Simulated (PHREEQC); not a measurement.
A made-up water analysis in mg/L, 20 °C, pH 5.96, pe 12.2: Na 4.08; K 0.0415; Ca 8.75; Mg 1.92; Cl 19; S(6) as SO4 2.33; Alkalinity as HCO3 11.7; Ba 0.955; Zn 0.337; Li 0.0873; N(5) as NO3 0.0109; F 0.0715.

Valence states are taken as typed.

Equilibrium calculation in PHREEQC: ion-association model, wateq4f.dat.

```
quantity                       before     after
---------------------------  --------  --------
CO2 (mol/kgw)                0.000489  0.000485
HCO3- (mol/kgw)              0.000192  0.000192
SO4-2 (mol/kgw)               2.32e-5   2.26e-5
CaSO4 (mol/kgw)               7.12e-7   1.32e-6
MgSO4 (mol/kgw)               2.79e-7   2.59e-7
SI of Barite (BaSO4)            +0.13     +0.09
SI of ZnCO3:H2O (ZnCO3:H2O)     -3.25     -3.26
```

### Question
Which change was made?
A. Ca from 8.75 to 17.5 mg/L
B. all concentrations times 4 at the same typed pH
C. pH from 5.96 to 5.5 at the same alkalinity

### Answer
A, Ca from 8.75 to 17.5 mg/L

Precipitation was switched off in this run. Some of these states are supersaturated (in Barite, for instance).
